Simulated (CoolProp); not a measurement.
The fluid at 250.21 K and 0.277 MPa (stagnation) flows isentropically through a choked orifice. The same conditions are run with several fluids, on thermodynamics alone (safety and materials aside).

Values from CoolProp's reference Helmholtz-energy equation of state of each fluid (CHF3 (R23): Penoncello 2003; ethylene: Smukala 2000; dry air: Lemmon 2000; nitrous oxide: Lemmon 2006; oxygen: Schmidt 1985). Blends and air are pseudo-pure fits.

| fluid | throat to inlet pressure ratio | mass flux (kg/(m² s)) | throat temperature (K) |
|---|---|---|---|
| CHF3 (R23) | 0.559 | 1070 | 224.2 |
| ethylene | 0.547 | … | 218.4 |
| dry air | 0.528 | 709 | … |
| nitrous oxide | 0.543 | … | … |
| oxygen | 0.528 | 745 | 208.5 |

**Question.** Some entries are withheld; supply them.

**Answer.** 
- ethylene, mass flux (kg/(m² s)): 684
- dry air, throat temperature (K): 208.3
- nitrous oxide, mass flux (kg/(m² s)): 862
- nitrous oxide, throat temperature (K): 216.4
